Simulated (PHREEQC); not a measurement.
Part of a PHREEQC output (ion-association model, phreeqc.dat) (species under 1e-09 mol/kgw left out):

```
Initial solution 1.

-----------------------------Solution composition------------------------------

	Elements           Molality       Moles

	Na                1.219e-01   1.219e-01
	P                 1.200e-01   1.200e-01

----------------------------Description of solution----------------------------

                                       pH  =   5.107      Charge balance
                                       pe  =   4.000
    Specific Conductance (µS/cm,   8°C)  = 5310
                        Density (g/cm³)  =   1.01048
                               Volume (L)  =   1.00392
                        Activity of water  =   0.996
                 Ionic strength (mol/kgw)  =   1.236e-01
                       Mass of water (kg)  =   1.000e+00
                 Total alkalinity (eq/kg)  =   1.900e-03
                       Temperature (°C)  =   8.10
                  Electrical balance (eq)  =  -8.003e-12
 Percent error, 100*(Cat-|An|)/(Cat+|An|)  =  -0.00
                               Iterations  =   9
                                  Total H  = 1.112505e+02
                                  Total O  = 5.598622e+01

----------------------------Distribution of species----------------------------

                                               Log       Log       Log    mole V
   Species          Molality    Activity  Molality  Activity     Gamma  cm³/mol

   H+              9.530e-06   7.819e-06    -5.021    -5.107    -0.086      0.00
   H2O             5.551e+01   9.959e-01     1.744    -0.002     0.000     18.02
Na            1.219e-01
   Na+             1.217e-01   9.476e-02    -0.915    -1.023    -0.109     -2.17
   NaHPO4-         1.565e-04   1.221e-04    -3.806    -3.913    -0.108     40.74
P             1.200e-01
   H2PO4-          1.179e-01   9.200e-02    -0.928    -1.036    -0.108     33.92
   HPO4-2          1.836e-03   6.607e-04    -2.736    -3.180    -0.444      8.05
   NaHPO4-         1.565e-04   1.221e-04    -3.806    -3.913    -0.108     40.74
   H3PO4           8.314e-05   8.554e-05    -4.080    -4.068     0.012     46.20

------------------------------Saturation indices-------------------------------

  Phase               SI** log IAP   log K(281 K,   1 atm)

  H2(g)           -18.24    -21.29   -3.05  H2
  H2O(g)           -1.97     -0.00    1.97  H2O
  O2(g)           -52.85    -55.59   -2.75  O2

**For a gas, SI = log10(fugacity). Fugacity = pressure * phi / 1 atm.
  For ideal gases, phi = 1.
```

Task: What share of the P does its main species hold, and what mean charge does dissolved P carry?

Result: H2PO4- holds 98 % of the P; over all its species the charge per P is -1.01.

No solid was allowed to form. At this temperature some constants are extrapolated from 25 °C, and those without enthalpy data are left unchanged. Rows of some solids may be left out of the saturation table. The pe isn't typed and stays at its default of 4, so the indices of metals, sulfur and redox gases mean little. Solids whose constants lack an enthalpy keep their 25 °C log K in the table.
